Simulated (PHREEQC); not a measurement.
PHREEQC input (ion-association model, wateq4f.dat):

```
SOLUTION_SPECIES
  PO4-3 + 3H+ = H3PO4  # constants of phreeqc.dat
    -log_k 21.721
    -delta_h -10.1 kJ
SOLUTION 1
  temp 20
  units mol/kgw
  pH 7 charge
  P 0.066
  C(4) 0.0022
  Na 0.0044
END
```

Output (species under 1e-10 mol/kgw left out):

```
Initial solution 1.

-----------------------------Solution composition------------------------------

	Elements           Molality       Moles

	C(4)              2.200e-03   2.200e-03
	Na                4.400e-03   4.400e-03
	P                 6.600e-02   6.600e-02

----------------------------Description of solution----------------------------

                                       pH  =   1.794      Charge balance
                                       pe  =   4.000
                        Activity of water  =   0.998
                 Ionic strength (mol/kgw)  =   2.253e-02
                       Mass of water (kg)  =   1.000e+00
                 Total alkalinity (eq/kg)  =  -6.160e-02
                       Total CO2 (mol/kg)  =   2.200e-03
                       Temperature (°C)  =  20.00
                  Electrical balance (eq)  =  -1.329e-13
 Percent error, 100*(Cat-|An|)/(Cat+|An|)  =  -0.00
                               Iterations  =  12
                                  Total H  = 1.112060e+02
                                  Total O  = 5.577462e+01

----------------------------Distribution of species----------------------------

                                               Log       Log       Log    mole V
   Species          Molality    Activity  Molality  Activity     Gamma  cm³/mol

   H+              1.813e-02   1.606e-02    -1.741    -1.794    -0.053      0.00
   H2O             5.551e+01   9.985e-01     1.744    -0.001     0.000     18.05
C(4)          2.200e-03
   CO2             2.200e-03   2.211e-03    -2.658    -2.655     0.002     (0)
   HCO3-           6.550e-08   5.705e-08    -7.184    -7.244    -0.060     (0)
   NaHCO3          1.218e-10   1.224e-10    -9.914    -9.912     0.002     (0)
Na            4.400e-03
   Na+             4.400e-03   3.817e-03    -2.357    -2.418    -0.062     (0)
   NaHPO4-         6.299e-10   5.487e-10    -9.201    -9.261    -0.060     (0)
   NaHCO3          1.218e-10   1.224e-10    -9.914    -9.912     0.002     (0)
P             6.600e-02
   H3PO4           4.347e-02   4.369e-02    -1.362    -1.360     0.002     (0)
   H2PO4-          2.253e-02   1.963e-02    -1.647    -1.707    -0.060     (0)
   HPO4-2          1.292e-07   7.372e-08    -6.889    -7.132    -0.244     (0)
   NaHPO4-         6.299e-10   5.487e-10    -9.201    -9.261    -0.060     (0)

------------------------------Saturation indices-------------------------------

  Phase               SI** log IAP   log K(293 K,   1 atm)

  CO2(g)           -1.25     -2.66   -1.41  CO2
  H2(g)           -11.59    -14.72   -3.13  H2
  H2O(g)           -1.64     -0.00    1.64  H2O
  Nahcolite        -9.07     -9.66   -0.59  NaHCO3
  Natron          -19.16    -20.67   -1.51  Na2CO3:10H2O
  O2(g)           -61.74    -64.59   -2.85  O2
  Thermonatrite   -20.82    -20.66    0.16  Na2CO3:H2O
  Trona           -29.76    -30.33   -0.57  NaHCO3:Na2CO3:2H2O

**For a gas, SI = log10(fugacity). Fugacity = pressure * phi / 1 atm.
  For ideal gases, phi = 1.
```

Precipitation was switched off in this run. H3PO4, which wateq4f.dat lacks, is added to it with the constant of phreeqc.dat. Rows of some solids may be left out of the saturation table. The pe isn't typed and stays at its default of 4, so the indices of metals, sulfur and redox gases mean little.
